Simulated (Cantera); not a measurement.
# Equilibrium for titanium nitride, carbide and oxide coatings: Ti(NMe2)4 + H2O + H2

A closed system holds: 1 mol Ti(NMe2)4, 0.97 mol H2O, 46 mol H2, at 10.0 mbar.

Equilibrium computed with Cantera from the NASA thermochemical tables; the gas is ideal and each condensed phase is pure. Candidate condensed phases: C, C6H6, C7H8, C8H18, H2O, Ti, TiC, TiN, TiO, TiO2, Ti2O3, Ti3O5, Ti4O7; 139 gas species. The feed counts by its element totals alone. Mutual solubility and eutectic melting of coexisting phases are not modelled. TiN, TiC: taken at fixed stoichiometry. Condensed phases not in the tables: Magnéli phases beyond Ti4O7, solid solutions among these carbides, nitrides and lower oxides. Equilibrium is a limit: real reactors are often held back by kinetics, nucleation or transport.

| T (K) | x H2 | x H | x N2 | x CO | x HCN | n C(graphite) | n TiN(s) | n Ti4O7(s) | n TiC(s) |
|---|---|---|---|---|---|---|---|---|---|
| 1023 | 0.960 | 4.06e-8 | 0.0249 | 0.0143 | 1.15e-6 | 7.08 | 0.949 | 0.0129 | 0 |
| 1223 | 0.960 | 2.95e-6 | 0.0244 | 0.0158 | 1.46e-5 | 7.02 | 1.00 | 0 | 0 |
| 1423 | 0.952 | 6.48e-5 | 0.0322 | 0.0157 | 0.000104 | 6.02 | 0 | 0 | 1.00 |
| 1623 | 0.951 | 0.000674 | 0.0321 | 0.0157 | 0.000411 | 6.00 | 0 | 0 | 1.00 |
| 1823 | 0.947 | 0.00422 | 0.0316 | 0.0156 | 0.00119 | 5.93 | 0 | 0 | 1.00 |
| 2023 | 0.932 | 0.0183 | 0.0306 | 0.0155 | 0.00272 | 5.75 | 0 | 0 | 1.000 |
| 2223 | 0.888 | 0.0604 | 0.0285 | 0.0152 | 0.00516 | 5.34 | 0 | 0 | 1.000 |
x: gas mole fraction; n: condensed amount in mol.

At 1023 K the condensed part is C(graphite) + TiN(s) + Ti4O7(s). At 1223 K the condensed part is C(graphite) + TiN(s). From 1423 K to 2223 K the condensed part is C(graphite) + TiC(s).
